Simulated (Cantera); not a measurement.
Standard-state values (1 bar) from the NASA 1993 polynomials, evaluated with Cantera. Values are per mole of reaction as written; species without (g) are pure solids or liquids, kept so even where they would boil at 1 bar. VN: taken at fixed stoichiometry.

V2O4 + 10 N(g) ⇌ 2 VN + 4 N2O(g), with ΔH° = -3407.7 kJ and ΔS° = -682.5 J/K at 300 K.

**Question.** How far is the shortcut ΔG° ≈ ΔH°(300 K) − T·ΔS°(300 K) from the full temperature-dependent value at 500, 700, 900, 1100, 1300, 1500, 1700, 1900, 2100 K?

**Answer.** 
```json
[
 {"T (K)": "500", "shortcut (kJ)": "-3066.4", "full (kJ)": "-3057.3", "difference (kJ)": "-9.1", "difference in log10 K": "0.95", "condensed phases": "V2O4(s), VN(s)"},
 {"T (K)": "700", "shortcut (kJ)": "-2929.9", "full (kJ)": "-2904.2", "difference (kJ)": "-25.6", "difference in log10 K": "1.91", "condensed phases": "V2O4(s), VN(s)"},
 {"T (K)": "900", "shortcut (kJ)": "-2793.4", "full (kJ)": "-2747.8", "difference (kJ)": "-45.6", "difference in log10 K": "2.65", "condensed phases": "V2O4(s), VN(s)"},
 {"T (K)": "1100", "shortcut (kJ)": "-2656.9", "full (kJ)": "-2589.3", "difference (kJ)": "-67.6", "difference in log10 K": "3.21", "condensed phases": "V2O4(s), VN(s)"},
 {"T (K)": "1300", "shortcut (kJ)": "-2520.4", "full (kJ)": "-2429.4", "difference (kJ)": "-90.9", "difference in log10 K": "3.65", "condensed phases": "V2O4(s), VN(s)"},
 {"T (K)": "1500", "shortcut (kJ)": "-2383.9", "full (kJ)": "-2268.6", "difference (kJ)": "-115.3", "difference in log10 K": "4.01", "condensed phases": "V2O4(s), VN(s)"},
 {"T (K)": "1700", "shortcut (kJ)": "-2247.4", "full (kJ)": "-2107.1", "difference (kJ)": "-140.2", "difference in log10 K": "4.31", "condensed phases": "V2O4(s), VN(s)"},
 {"T (K)": "1900", "shortcut (kJ)": "-2110.9", "full (kJ)": "-1940.0", "difference (kJ)": "-170.9", "difference in log10 K": "4.70", "condensed phases": "V2O4(l), VN(s)"},
 {"T (K)": "2100", "shortcut (kJ)": "-1974.4", "full (kJ)": "-1764.6", "difference (kJ)": "-209.8", "difference in log10 K": "5.22", "condensed phases": "V2O4(l), VN(s)"}
]
```
The shortcut ignores heat capacities and the phase changes listed.
